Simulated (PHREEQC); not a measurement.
A solution holds 0.029 mol SrCl2, 0.0011 mol Na2SO4 and 0.00032 mol NaCl per kg of water, at 20 °C. Closed to the air; pH follows from the charge balance.

Model: ion-association model, phreeqc.dat, run in PHREEQC.

This is a speciation only: nothing precipitates in the calculation.

Task: Predict the specific conductance.

Result: specific conductance 5620 µS/cm.

Task: In which forms is S present?

Result: SO4-2 55 %, SrSO4 45 % of the S.

The solution is supersaturated, for example in Celestite, so a real one may precipitate; this is no full list. Complexes and solids missing from the database can't appear.
